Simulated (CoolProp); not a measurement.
A single-stage vapour-compression cycle with the fluid: evaporating at 280.15 K (dew point), condensing at 346.15 K (bubble point), superheat 8 K, subcooling 5 K, compressor efficiency 0.8, no pressure losses. The same conditions are run with several fluids, on thermodynamics alone (safety and materials aside).

Model: reference Helmholtz-energy equation of state of each fluid (n-perfluorobutane: Gao 2022; R142b: Lemmon 2006; R407C: Lemmon 2003; R245fa: Akasaka 2015; R227EA: Lemmon 2016; R1234ze(E): Thol 2016), in CoolProp. Blends and air are pseudo-pure fits.

Question: Rank n-perfluorobutane, R142b, R407C, R245fa, R227EA, R1234ze(E) by cooling COP, highest first.

Answer: R142b (2.54), R245fa (2.52), R1234ze(E) (2.25), R407C (1.91), R227EA (1.87), n-perfluorobutane (1.48)

```json
[
 {"fluid": "n-perfluorobutane", "pressure ratio": "6.86", "discharge temperature (K)": "346.2", "refrigerating effect (kJ/kg)": "29.8", "volumetric capacity (kJ/m³)": "451"},
 {"fluid": "R142b", "pressure ratio": "6.35", "discharge temperature (K)": "365.0", "refrigerating effect (kJ/kg)": "138", "volumetric capacity (kJ/m³)": "1140"},
 {"fluid": "R407C", "pressure ratio": "6.22", "discharge temperature (K)": "383.5", "refrigerating effect (kJ/kg)": "111", "volumetric capacity (kJ/m³)": "2640"},
 {"fluid": "R245fa", "pressure ratio": "9.09", "discharge temperature (K)": "353.8", "refrigerating effect (kJ/kg)": "125", "volumetric capacity (kJ/m³)": "525"},
 {"fluid": "R227EA", "pressure ratio": "6.32", "discharge temperature (K)": "346.1", "refrigerating effect (kJ/kg)": "52.6", "volumetric capacity (kJ/m³)": "1020"},
 {"fluid": "R1234ze(E)", "pressure ratio": "6.19", "discharge temperature (K)": "357.5", "refrigerating effect (kJ/kg)": "99.0", "volumetric capacity (kJ/m³)": "1420"}
]
```

The compression ends wet for: n-perfluorobutane; R227EA.
